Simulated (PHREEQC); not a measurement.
Solution A (3.9 mmol/kgw HF, 0.82 mmol/kgw (NH4)2SiF6, 2.6 mmol/kgw H3PO4 and 3.3 mmol/kgw H2SO4) is mixed with solution B (0.0039 mol/kgw NaHCO3 and 0.002 mol/kgw KOH) at 20 °C; shares are by mass of water, 1 kg in all. O2 is buffered at 0.21 atm. CO2 from the air is kept out. Only these solids could form: Quartz, Mirabilite, Nahcolite, Natron.

The series has 21 steps of share of solution B, from 0 to 1.

Model: ion-association model, wateq4f.dat, run in PHREEQC.

**Question.** Which solids form, in which order, and at which step of the series does each first stand?

**Answer.** Quartz from share of solution B = 0.55 (pH 2.91), last present at share of solution B = 0.85.

Complexes and solids missing from the database can't appear. H3PO4, which wateq4f.dat lacks, is added to it with the constant of phreeqc.dat. SiF6-2 is the database's only silicon fluoride.
